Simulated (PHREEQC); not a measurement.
Synthetic water in mg/L, 25 °C, pH 5.9, pe 0.3: Na 0.317; K 9.49; Ca 0.786; Mg 0.789; Cl 0.851; S(6) as SO4 8.08; Alkalinity as HCO3 10.5; Mn(2) 0.002; Ba 1.47; Si as SiO2 0.00232; Fe(2) 0.00657.

Valence states are taken as typed.

Model: ion-association model, phreeqc.dat, run in PHREEQC.

```
quantity               before     after
-------------------  --------  --------
CO2 (mol/kgw)        0.000478  0.000410
HCO3- (mol/kgw)      0.000173  0.000173
Ba+2 (mol/kgw)        1.03e-5   1.03e-5
MgSO4 (mol/kgw)       5.05e-7   8.89e-7
BaSO4 (mol/kgw)       3.49e-7   3.44e-7
CaSO4 (mol/kgw)       2.32e-7   2.71e-7
SI of Quartz (SiO2)     -3.43     -3.77
```

Q: What was changed between the two runs?
A. all concentrations times 2 at the same typed pH
B. pH from 5.9 to 6.9 at the same alkalinity
C. temperature from 25 to 50 °C at the same typed pH

A: C, temperature from 25 to 50 °C at the same typed pH

This is a speciation only: nothing precipitates in the calculation. Some of these states are supersaturated (in Barite, for instance). Away from 25 °C the constants follow the database's enthalpies or fits; those with neither stay at their 25 °C values.
